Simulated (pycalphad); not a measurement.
Computed with pycalphad from the COST 507 light-alloy database (1999), at 1 atm. These are 1990s assessments: newer ones move some temperatures and phases. Amounts are mole fractions of atoms.

### Question
Give the equilibrium state of Si-82.3Ti (at.%) at 1775 K.

### Answer
```
T = 1775.00 K, P = 101325 Pa, N = 1 mol of atoms
G = -135560 J/mol, H = 30790 J/mol, S = 93.72 J/(mol K)  (SER reference)
chemical potentials (J/mol): Si -258824, Ti -109051
phase             fraction      x(Si)      x(Ti)
LIQUID              0.9416     0.1655     0.8345
SI3TI5              0.0584     0.3623     0.6377
```

### Question
Give the equilibrium state of Si-82.3Ti (at.%) at 1250 K.

### Answer
SITI3, fraction 0.684, with 75.0 Ti at.%; bcc, fraction 0.316, with 98.1 Ti at.%.

Database names, with the compositions (at.%) that they take in these runs: SI3TI5: Ti 64 Si 36; SITI3: Ti 75 Si 25.
